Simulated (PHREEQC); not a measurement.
PHREEQC input (ion-association model, wateq4f.dat):

```
SOLUTION 1
  temp 25
  units mmol/kgw
  pH 7 charge
  F 58.2
  N(-3) 19.3
  Si 8.9
  B 0.45
  S(6) 0.1
END
```

Output (species under 1e-12 mol/kgw left out):

```
Initial solution 1.

-----------------------------Solution composition------------------------------

	Elements           Molality       Moles

	B                 4.500e-04   4.500e-04
	F                 5.820e-02   5.820e-02
	N(-3)             1.930e-02   1.930e-02
	S(6)              1.000e-04   1.000e-04
	Si                8.900e-03   8.900e-03

----------------------------Description of solution----------------------------

                                       pH  =   3.086      Charge balance
                                       pe  =   4.000
                        Activity of water  =   0.999
                 Ionic strength (mol/kgw)  =   2.906e-02
                       Mass of water (kg)  =   1.000e+00
                 Total alkalinity (eq/kg)  =  -3.910e-02
                       Temperature (°C)  =  25.00
                  Electrical balance (eq)  =   1.563e-12
 Percent error, 100*(Cat-|An|)/(Cat+|An|)  =   0.00
                               Iterations  =  12
                                  Total H  = 1.110941e+02
                                  Total O  = 5.550776e+01

----------------------------Distribution of species----------------------------

                                               Log       Log       Log    mole V
   Species          Molality    Activity  Molality  Activity     Gamma  cm³/mol

   H+              9.375e-04   8.207e-04    -3.028    -3.086    -0.058      0.00
   OH-             1.441e-11   1.219e-11   -10.841   -10.914    -0.073     (0)
   H2O             5.551e+01   9.994e-01     1.744    -0.000     0.000     18.07
B             4.500e-04
   BF4-            2.391e-04   2.006e-04    -3.621    -3.698    -0.076     (0)
   H3BO3           1.504e-04   1.514e-04    -3.823    -3.820     0.003     (0)
   BF3OH-          3.797e-05   3.186e-05    -4.421    -4.497    -0.076     (0)
   BF2(OH)2-       2.240e-05   1.879e-05    -4.650    -4.726    -0.076     (0)
   BF(OH)3-        1.352e-07   1.134e-07    -6.869    -6.945    -0.076     (0)
   H2BO3-          1.265e-10   1.061e-10    -9.898    -9.974    -0.076     (0)
F             5.820e-02
   SiF6-2          8.748e-03   4.680e-03    -2.058    -2.330    -0.272     (0)
   HF              2.302e-03   2.317e-03    -2.638    -2.635     0.003     (0)
   F-              2.226e-03   1.883e-03    -2.653    -2.725    -0.073     (0)
   BF4-            2.391e-04   2.006e-04    -3.621    -3.698    -0.076     (0)
   BF3OH-          3.797e-05   3.186e-05    -4.421    -4.497    -0.076     (0)
   BF2(OH)2-       2.240e-05   1.879e-05    -4.650    -4.726    -0.076     (0)
   HF2-            1.979e-05   1.674e-05    -4.704    -4.776    -0.073     (0)
   H2F2            1.390e-05   1.399e-05    -4.857    -4.854     0.003     (0)
   BF(OH)3-        1.352e-07   1.134e-07    -6.869    -6.945    -0.076     (0)
N(-3)         1.930e-02
   NH4+            1.929e-02   1.642e-02    -1.715    -1.785    -0.070     (0)
   NH4SO4-         1.117e-05   9.550e-06    -4.952    -5.020    -0.068     (0)
   NH3             1.140e-08   1.140e-08    -7.943    -7.943     0.000     (0)
S(6)          1.000e-04
   SO4-2           8.461e-05   4.514e-05    -4.073    -4.345    -0.273     (0)
   NH4SO4-         1.117e-05   9.550e-06    -4.952    -5.020    -0.068     (0)
   HSO4-           4.226e-06   3.602e-06    -5.374    -5.444    -0.069     (0)
Si            8.900e-03
   SiF6-2          8.748e-03   4.680e-03    -2.058    -2.330    -0.272     (0)
   H4SiO4          1.517e-04   1.527e-04    -3.819    -3.816     0.003     (0)
   H3SiO4-         3.231e-11   2.744e-11   -10.491   -10.562    -0.071     (0)

------------------------------Saturation indices-------------------------------

  Phase               SI** log IAP   log K(298 K,   1 atm)

  Chalcedony       -0.26     -3.82   -3.55  SiO2
  Cristobalite     -0.23     -3.82   -3.59  SiO2
  H2(g)           -14.17    -17.32   -3.15  H2
  H2O(g)           -1.51     -0.00    1.51  H2O
  NH3(g)           -9.71     -7.94    1.77  NH3
  O2(g)           -54.84    -57.74   -2.89  O2
  Quartz            0.16     -3.82   -3.98  SiO2
  Silicagel        -0.80     -3.82   -3.02  SiO2
  SiO2(a)          -1.10     -3.82   -2.71  SiO2

**For a gas, SI = log10(fugacity). Fugacity = pressure * phi / 1 atm.
  For ideal gases, phi = 1.
```

This is a speciation only: nothing precipitates in the calculation. Saturation is exceeded, for instance for Quartz (slow to form); the values hold only as long as no solid forms. Complexes and solids missing from the database can't appear. SiF6-2 is the database's only silicon fluoride. Real BF4- forms and hydrolyses slowly; the run takes it at equilibrium. Rows of some solids may be left out of the saturation table. The pe isn't typed and stays at its default of 4, so the indices of metals, sulfur and redox gases mean little.
